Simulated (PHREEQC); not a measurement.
Predominance of Cd at 25 °C: total Cd 3e-05 mol/kgw, Cl 0.0006, in an inert sodium salt; pH is set by adding NaOH or an inert acid, and the ionic strength runs from 0.10 to 0.63 mol/kgw over the map. No CO2 enters from the air. The second axis is log10 of total C(4) in mol/kgw; Cd is present as Cd, under 0.21 atm of O2. Only these solids could form: Cd(OH)2, Otavite, CdOHCl.  Each point names the form that holds most of the Cd.

The numbers come from PHREEQC with the ion-association model, wateq4f.dat.

**Question.** Which form predominates at each of these points? (1) pH 10.75, log total C(4) -5.58; (2) pH 1, log total C(4) -2.67; (3) pH 2.5, log total C(4) -1.83; (4) pH 7.75, log total C(4) -1.83.

**Answer.** (1) Cd(OH)2 (solid); (2) Cd+2; (3) Cd+2; (4) Otavite (solid).

Phases and species missing from the database can't appear, and slow reactions may keep a real system off this map.
